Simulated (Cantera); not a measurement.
Silicon carbide growth: SiF4 + C2H4 + H2

Feed: 1 mol SiF4, 0.99 mol C2H4, a varied amount of H2, at 100000 Pa.

Cantera equilibrium calculation (NASA polynomials, part measured and part estimated; ideal gas, pure solids and liquids). Candidate condensed phases: C, C6H6, C7H8, C8H18, Si, SiC; 113 gas species. The tables' values for SiF2, SiF3 are old estimates. Equilibrium is a limit: real reactors are often held back by kinetics, nucleation or transport.

Question: Map the stable condensed phases over T = 1348, 1448, 1548, 1648, 1748, 1848, 1948, 2048, 2148, 2248, 2348, 2448, 2548 K and n(H2) in mol = 1.3, 2.4, 4.7, 9, 17, 33, 63, 120, 230, 450, 860, 1600.

Answer: 
```
T in K \ n(H2) in mol
          1.3  2.4  4.7    9   17   33   63  120  230  450  860 1600
   2548     A    A    A    A    A    A    A    B    B    B    B    B
   2448     A    A    A    A    A    C    C    D    D    B    B    B
   2348     A    A    A    A    A    C    C    C    D    D    B    B
   2248     A    A    A    A    A    C    C    C    D    D    D    D
   2148     A    A    A    A    A    C    C    C    C    D    D    D
   2048     A    A    A    A    C    C    C    C    C    C    D    D
   1948     A    A    A    A    C    C    C    C    C    C    D    D
   1848     A    A    A    A    C    C    C    C    C    C    C    D
   1748     A    A    A    A    C    C    C    C    C    C    C    D
   1648     A    A    A    A    C    C    C    C    C    C    C    D
   1548     A    A    A    A    A    C    C    C    C    C    D    D
   1448     A    A    A    A    A    C    C    C    C    C    D    D
   1348     A    A    A    A    A    A    A    C    C    D    D    D
```
A: C; B: gas only; C: C + SiC; D: SiC.
